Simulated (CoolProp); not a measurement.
A single-stage vapour-compression cycle with the fluid: evaporating at 315.15 K (dew point), condensing at 349.15 K (bubble point), superheat 8 K, subcooling 5 K, compressor efficiency 0.65, no pressure losses. The same conditions are run with several fluids, on thermodynamics alone (safety and materials aside).

Model: reference Helmholtz-energy equation of state of each fluid (R227EA: Lemmon 2016; propylene: Lemmon 2013; fluoroethane (R161): Wu 2012; ethanol: Schroeder 2014; chloromethane (R40): Thol 2014; R1234ze(E): Thol 2016), in CoolProp.

Problem. Rank R227EA, propylene, fluoroethane (R161), ethanol, chloromethane (R40), R1234ze(E) by cooling COP, highest first.

Solution. ethanol (5.60), chloromethane (R40) (5.21), R1234ze(E) (4.84), fluoroethane (R161) (4.76), R227EA (4.53), propylene (4.38)

```json
[
 {"fluid": "R227EA", "pressure ratio": "2.29", "discharge temperature (K)": "354.5", "refrigerating effect (kJ/kg)": "71.1", "volumetric capacity (kJ/m³)": "4030"},
 {"fluid": "propylene", "pressure ratio": "2.00", "discharge temperature (K)": "370.3", "refrigerating effect (kJ/kg)": "226", "volumetric capacity (kJ/m³)": "7950"},
 {"fluid": "fluoroethane (R161)", "pressure ratio": "2.12", "discharge temperature (K)": "375.1", "refrigerating effect (kJ/kg)": "248", "volumetric capacity (kJ/m³)": "7940"},
 {"fluid": "ethanol", "pressure ratio": "4.65", "discharge temperature (K)": "414.3", "refrigerating effect (kJ/kg)": "835", "volumetric capacity (kJ/m³)": "286"},
 {"fluid": "chloromethane (R40)", "pressure ratio": "2.20", "discharge temperature (K)": "397.0", "refrigerating effect (kJ/kg)": "311", "volumetric capacity (kJ/m³)": "6180"},
 {"fluid": "R1234ze(E)", "pressure ratio": "2.28", "discharge temperature (K)": "362.0", "refrigerating effect (kJ/kg)": "117", "volumetric capacity (kJ/m³)": "4810"}
]
```
